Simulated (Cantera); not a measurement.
Feed: 1 mol NF3, 0.52 mol SO2, equilibrated at 402 °C and 37.5 Torr.

These are equilibrium values from Cantera (NASA tables, ideal gas, pure condensed phases), not measurements of a reactor. Candidate condensed phases: S; 35 gas species. Equilibrium is a limit: real reactors are often held back by kinetics, nucleation or transport.

Base state: N2 0.331, O2 0.325, SF6 0.325, SO2F2 0.0199 (mole fractions); condensed: gas only.

Q: What changes in the equilibrium state with this change: temperature from 402 °C to 1927 °C?

A: 
```tsv
species	before	after
F	4.53e-9	0.735
N2	0.331	0.125
SO2	<1e-9	0.117
SF6	0.325	<1e-9
O2	0.325	0.00771
SO2F2	0.0199	8.43e-5
SO	<1e-9	0.00460
SOF2	<1e-9	0.00428
SF2	<1e-9	0.00357
O	<1e-9	0.00106
```
The tables' values for SOF2, SF3 are old estimates; treat these amounts as uncertain.
